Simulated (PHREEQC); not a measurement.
PHREEQC input (ion-association model, phreeqc.dat):

```
SOLUTION 1
  temp 25
  units mol/kgw
  pH 7 charge
  Cl 0.088
  S(6) 0.0677
  Al 0.0138
  Mg 0.047
END
```

Output (species under 1e-12 mol/kgw left out):

```
Initial solution 1.

-----------------------------Solution composition------------------------------

	Elements           Molality       Moles

	Al                1.380e-02   1.380e-02
	Cl                8.800e-02   8.800e-02
	Mg                4.700e-02   4.700e-02
	S(6)              6.770e-02   6.770e-02

----------------------------Description of solution----------------------------

                                       pH  =   1.323      Charge balance
                                       pe  =   4.000
    Specific Conductance (µS/cm,  25°C)  = 26915
                        Density (g/cm³)  =   1.00601
                               Volume (L)  =   1.00519
                        Activity of water  =   0.996
                 Ionic strength (mol/kgw)  =   2.107e-01
                       Mass of water (kg)  =   1.000e+00
                 Total alkalinity (eq/kg)  =  -8.800e-02
                       Temperature (°C)  =  25.00
                  Electrical balance (eq)  =   2.359e-16
 Percent error, 100*(Cat-|An|)/(Cat+|An|)  =   0.00
                               Iterations  =  11
                                  Total H  = 1.111004e+02
                                  Total O  = 5.577702e+01

----------------------------Distribution of species----------------------------

                                               Log       Log       Log    mole V
   Species          Molality    Activity  Molality  Activity     Gamma  cm³/mol

   H+              5.969e-02   4.748e-02    -1.224    -1.323    -0.099      0.00
   H2O             5.551e+01   9.957e-01     1.744    -0.002     0.000     18.07
Al            1.380e-02
   AlSO4+          8.911e-03   6.463e-03    -2.050    -2.190    -0.139     (0)
   Al+3            3.518e-03   4.491e-04    -2.454    -3.348    -0.894    -40.80
   Al(SO4)2-       1.282e-03   9.302e-04    -2.892    -3.031    -0.139     (0)
   AlHSO4+2        8.864e-05   2.721e-05    -4.052    -4.565    -0.513     (0)
   AlOH+2          3.070e-07   9.354e-08    -6.513    -7.029    -0.516    -26.92
   Al(OH)2+        2.069e-11   1.537e-11   -10.684   -10.813    -0.129     (0)
Cl            8.800e-02
   Cl-             8.800e-02   6.263e-02    -1.056    -1.203    -0.148     18.47
Mg            4.700e-02
   Mg+2            3.496e-02   1.185e-02    -1.456    -1.926    -0.470    -20.90
   MgSO4           1.204e-02   1.264e-02    -1.919    -1.898     0.021      5.84
   MgOH+           1.185e-12   9.023e-13   -11.926   -12.045    -0.118     (0)
S(6)          6.770e-02
   HSO4-           2.823e-02   2.101e-02    -1.549    -1.678    -0.128     40.66
   SO4-2           1.587e-02   4.551e-03    -1.800    -2.342    -0.542     16.13
   MgSO4           1.204e-02   1.264e-02    -1.919    -1.898     0.021      5.84
   AlSO4+          8.911e-03   6.463e-03    -2.050    -2.190    -0.139     (0)
   Al(SO4)2-       1.282e-03   9.302e-04    -2.892    -3.031    -0.139     (0)
   AlHSO4+2        8.864e-05   2.721e-05    -4.052    -4.565    -0.513     (0)

------------------------------Saturation indices-------------------------------

  Phase               SI** log IAP   log K(298 K,   1 atm)

  Al(OH)3(a)      -10.18      0.62   10.80  Al(OH)3
  Gibbsite         -7.49      0.62    8.11  Al(OH)3
  H2(g)           -10.70    -13.80   -3.10  H2
  H2O(g)           -1.50     -0.00    1.50  H2O
  O2(g)           -61.90    -64.79   -2.89  O2

**For a gas, SI = log10(fugacity). Fugacity = pressure * phi / 1 atm.
  For ideal gases, phi = 1.
```

No solid was allowed to form. Rows of some solids may be left out of the saturation table. The pe isn't typed and stays at its default of 4, so the indices of metals, sulfur and redox gases mean little. The printed conductance leaves out ions that have no diffusion coefficient in the database.
